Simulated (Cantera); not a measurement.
Input (Python, Cantera) and output of one run.

```python
import numpy as np
import cantera as ct

gas_names = """
    F2 CuF2
""".split()
cond_names = """
    Cu2O(s) Cu2O(L) CuO(s)
""".split()


# ... load() reads the species with a 1 bar reference pressure and builds the phases ...
species = {s.name: s for s in load("nasa_gas.yaml", gas_names) + load("nasa_condensed.yaml", cond_names)}
# Each term lists the table entries of one substance; the one whose range holds T is used.
reactions = {
    'Cu2O + F2(g) = CuF2(g) + CuO':
        [(-1, ['Cu2O(s)', 'Cu2O(L)']), (-1, ['F2']), (1, ['CuF2']), (1, ['CuO(s)'])],
}


def pick(names, T):
    return next(species[n] for n in names if species[n].thermo.min_temp <= T <= species[n].thermo.max_temp)


results = []
for label, terms in reactions.items():
    print(label)
    print("     T/K   dH/kJ  dS/(J/K)   dG/kJ   log10 K")
    for T in [300, 450, 550, 650, 750, 850, 950, 1050, 1150]:
        used = [(nu, pick(names, T)) for nu, names in terms]
        dH = sum(nu * s.thermo.h(T) for nu, s in used) / 1e6
        dS = sum(nu * s.thermo.s(T) for nu, s in used) / 1e3
        dG = dH - T * dS / 1e3
        logK = -dG * 1e6 / (ct.gas_constant * T * np.log(10))
        results.append((label, T, dH, dS, dG, logK, [s.name for _, s in used]))
        print(f"{T:8g} {dH:8.1f} {dS:8.1f} {dG:8.1f} {logK:8.2f}")
```

Result:

```
Cu2O + F2(g) = CuF2(g) + CuO
     T/K   dH/kJ  dS/(J/K)   dG/kJ   log10 K
     300   -252.3     14.5   -256.7    44.69
     450   -252.7     13.4   -258.7    30.03
     550   -253.0     12.8   -260.0    24.70
     650   -253.3     12.3   -261.3    21.00
     750   -253.7     11.8   -262.5    18.28
     850   -254.1     11.2   -263.7    16.20
     950   -254.7     10.6   -264.8    14.56
    1050   -255.3     10.0   -265.8    13.22
    1150   -256.1      9.3   -266.7    12.12
```

Standard-state values (1 bar) from the NASA 1993 polynomials, evaluated with Cantera. Condensed species are held in their standard states even where they would react or evaporate.
